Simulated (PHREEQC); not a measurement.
Predominance of Ag at 25 °C: total Ag 4e-05 mol/kgw, in an inert sodium salt; pH is set by adding NaOH or an inert acid, and the ionic strength runs from 0.010 to 0.15 mol/kgw over the map. No CO2 enters from the air. The second axis is pe, inside the stability field of water, with full redox equilibrium. Only these solids could form: Ag2O, AgMetal.  Each point names the form that holds most of the Ag.

Model: ion-association model, wateq4f.dat, run in PHREEQC.

Q: Which form predominates at each of these points? (1) pH 13, pe 4 (Eh 0.24 V); (2) pH 5, pe 10 (Eh 0.59 V); (3) pH 6, pe -2 (Eh -0.12 V); (4) pH 2, pe 16 (Eh 0.95 V).

A: (1) AgMetal (solid); (2) Ag+; (3) AgMetal (solid); (4) Ag+.

Phases and species missing from the database can't appear, and slow reactions may keep a real system off this map.
